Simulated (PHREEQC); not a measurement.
Part of a PHREEQC output (ion-association model, wateq4f.dat) (species under 1e-09 mol/kgw left out):

```
Initial solution 1.

-----------------------------Solution composition------------------------------

	Elements           Molality       Moles

	Na                2.400e-01   2.400e-01
	S(6)              1.200e-01   1.200e-01

----------------------------Description of solution----------------------------

                                       pH  =   7.243      Charge balance
                                       pe  =   4.000
                        Activity of water  =   0.994
                 Ionic strength (mol/kgw)  =   3.092e-01
                       Mass of water (kg)  =   1.000e+00
                 Total alkalinity (eq/kg)  =  -1.794e-15
                       Temperature (°C)  =  25.00
                  Electrical balance (eq)  =   6.346e-10
 Percent error, 100*(Cat-|An|)/(Cat+|An|)  =   0.00
                               Iterations  =   4
                                  Total H  = 1.110124e+02
                                  Total O  = 5.598622e+01

----------------------------Distribution of species----------------------------

                                               Log       Log       Log    mole V
   Species          Molality    Activity  Molality  Activity     Gamma  cm³/mol

   OH-             2.596e-07   1.743e-07    -6.586    -6.759    -0.173     (0)
   H+              7.310e-08   5.710e-08    -7.136    -7.243    -0.107      0.00
   H2O             5.551e+01   9.943e-01     1.744    -0.002     0.000     18.07
Na            2.400e-01
   Na+             2.146e-01   1.552e-01    -0.668    -0.809    -0.141     (0)
   NaSO4-          2.538e-02   1.827e-02    -1.596    -1.738    -0.143     (0)
S(6)          1.200e-01
   SO4-2           9.462e-02   2.348e-02    -1.024    -1.629    -0.605     (0)
   NaSO4-          2.538e-02   1.827e-02    -1.596    -1.738    -0.143     (0)
   HSO4-           1.865e-07   1.303e-07    -6.729    -6.885    -0.156     (0)

------------------------------Saturation indices-------------------------------

  Phase               SI** log IAP   log K(298 K,   1 atm)

  H2(g)           -22.49    -25.64   -3.15  H2
  H2O(g)           -1.51     -0.00    1.51  H2O
  Mirabilite       -2.16     -3.27   -1.11  Na2SO4:10H2O
  O2(g)           -38.22    -41.11   -2.89  O2
  Thenardite       -3.07     -3.25   -0.18  Na2SO4

**For a gas, SI = log10(fugacity). Fugacity = pressure * phi / 1 atm.
  For ideal gases, phi = 1.
```

Problem. What share of the S does its main species hold, and what mean charge does dissolved S carry?

Solution. SO4-2 holds 79 % of the S; over all its species the charge per S is -1.79.

Precipitation was switched off in this run. Rows of some solids may be left out of the saturation table. The pe isn't typed and stays at its default of 4, so the indices of metals, sulfur and redox gases mean little.
